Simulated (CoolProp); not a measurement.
A simple Rankine cycle with acetone: condensing at 322.15 K, boiler at 0.285 MPa, turbine inlet 403 K, turbine efficiency 0.7, pump efficiency 0.8, no recuperator. Each further row changes one setting.

Values from CoolProp's reference Helmholtz-energy equation of state, Lemmon 2006. It is a short technical equation, of lower accuracy than the large ones.

| case | thermal efficiency (%) | net work (kJ/kg) | heat in (kJ/kg) | turbine exit temperature (K) | volume ratio over the turbine |
|---|---|---|---|---|---|
| as stated | 7.4 | 46.2 | 624 | 367.3 | 3.41 |
| turbine inlet 423 K | ? | ? | 659 | 387.6 | 3.41 |
| condensing temperature 314.15 K | 8.8 | 56.3 | 642 | 359.7 | 4.51 |
| boiler pressure 0.199 MPa | 5.5 | 34.3 | 629 | 377.8 | 2.41 |
| turbine efficiency 0.6 | ? | 39.6 | 624 | 371.6 | 3.45 |

Q: What belongs in the gaps?

A: 
- turbine inlet 423 K, thermal efficiency (%): 7.5
- turbine inlet 423 K, net work (kJ/kg): 49.1
- turbine efficiency 0.6, thermal efficiency (%): 6.3
